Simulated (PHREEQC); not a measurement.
PHREEQC input (ion-association model, phreeqc.dat):

```
SOLUTION 1
  temp 25
  units mol/kgw
  pH 7 charge
  Cl 0.142
  Zn 0.071
  S(6) 0.3122
  Na 0.0044
END
```

Output (species under 1e-08 mol/kgw left out):

```
Initial solution 1.

-----------------------------Solution composition------------------------------

	Elements           Molality       Moles

	Cl                1.420e-01   1.420e-01
	Na                4.400e-03   4.400e-03
	S(6)              3.122e-01   3.122e-01
	Zn                7.100e-02   7.100e-02

----------------------------Description of solution----------------------------

                                       pH  =   0.557      Charge balance
                                       pe  =   4.000
    Specific Conductance (µS/cm,  25°C)  = 110933
                        Density (g/cm³)  =   1.02433
                               Volume (L)  =   1.01568
                        Activity of water  =   0.985
                 Ionic strength (mol/kgw)  =   5.588e-01
                       Mass of water (kg)  =   1.000e+00
                 Total alkalinity (eq/kg)  =  -6.200e-01
                       Temperature (°C)  =  25.00
                  Electrical balance (eq)  =   5.369e-12
 Percent error, 100*(Cat-|An|)/(Cat+|An|)  =   0.00
                               Iterations  =  10
                                  Total H  = 1.116324e+02
                                  Total O  = 5.675502e+01

----------------------------Distribution of species----------------------------

                                               Log       Log       Log    mole V
   Species          Molality    Activity  Molality  Activity     Gamma  cm³/mol

   H+              3.645e-01   2.773e-01    -0.438    -0.557    -0.119      0.00
   H2O             5.551e+01   9.852e-01     1.744    -0.006     0.000     18.07
Cl            1.420e-01
   Cl-             1.377e-01   8.849e-02    -0.861    -1.053    -0.192     18.73
   ZnCl+           3.770e-03   2.421e-03    -2.424    -2.616    -0.192    -15.55
   ZnCl2           1.972e-04   2.243e-04    -3.705    -3.649     0.056    102.03
   ZnCl3-          3.468e-05   2.227e-05    -4.460    -4.652    -0.192     13.32
   ZnCl4-2         4.778e-06   9.878e-07    -5.321    -6.005    -0.685    149.67
Na            4.400e-03
   Na+             4.245e-03   3.042e-03    -2.372    -2.517    -0.145     -0.59
   NaSO4-          1.553e-04   1.064e-04    -3.809    -3.973    -0.164     20.48
S(6)          3.122e-01
   HSO4-           2.555e-01   1.882e-01    -0.593    -0.725    -0.133     40.90
   SO4-2           3.555e-02   6.981e-03    -1.449    -2.156    -0.707     17.21
   ZnSO4           1.463e-02   1.663e-02    -1.835    -1.779     0.056     21.71
   Zn(SO4)2-2      3.203e-03   9.439e-04    -2.494    -3.025    -0.531     -6.28
   NaSO4-          1.553e-04   1.064e-04    -3.809    -3.973    -0.164     20.48
Zn            7.100e-02
   Zn+2            4.916e-02   1.016e-02    -1.308    -1.993    -0.685    -24.16
   ZnSO4           1.463e-02   1.663e-02    -1.835    -1.779     0.056     21.71
   ZnCl+           3.770e-03   2.421e-03    -2.424    -2.616    -0.192    -15.55
   Zn(SO4)2-2      3.203e-03   9.439e-04    -2.494    -3.025    -0.531     -6.28
   ZnCl2           1.972e-04   2.243e-04    -3.705    -3.649     0.056    102.03
   ZnCl3-          3.468e-05   2.227e-05    -4.460    -4.652    -0.192     13.32
   ZnCl4-2         4.778e-06   9.878e-07    -5.321    -6.005    -0.685    149.67

------------------------------Saturation indices-------------------------------

  Phase               SI** log IAP   log K(298 K,   1 atm)

  H2(g)            -9.16    -12.26   -3.10  H2
  H2O(g)           -1.51     -0.01    1.50  H2O
  Halite           -5.14     -3.57    1.57  NaCl
  O2(g)           -64.97    -67.86   -2.89  O2
  Zn(OH)2(e)      -12.39     -0.89   11.50  Zn(OH)2

**For a gas, SI = log10(fugacity). Fugacity = pressure * phi / 1 atm.
  For ideal gases, phi = 1.
```

No solid was allowed to form. Complexes and solids missing from the database can't appear. Rows of some solids may be left out of the saturation table. The pe isn't typed and stays at its default of 4, so the indices of metals, sulfur and redox gases mean little.
